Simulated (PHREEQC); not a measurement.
Nickel, zinc or cadmium bath (model solution)

Consider water at 90 °C with 0.03 mol ZnSO4, 0.00036 mol H3BO3 and 0.012 mol NiCl2 per kg of water. Closed to the air; pH follows from the charge balance.

Model: ion-association model, wateq4f.dat, run in PHREEQC.

**Question.** Give the saturation index SI = log(IAP/K) of Zincite(c) (ZnO), Goslarite (ZnSO4:7H2O), Morenosite (NiSO4:7H2O), before anything precipitates. Which could form?

**Answer.** Zincite(c) -0.54; Goslarite -3.02; Morenosite -2.92. All of them are undersaturated. (pH 4.98.)

Away from 25 °C the constants follow the database's enthalpies or fits; those with neither stay at their 25 °C values.

A positive SI says that a solid can form, not how fast.
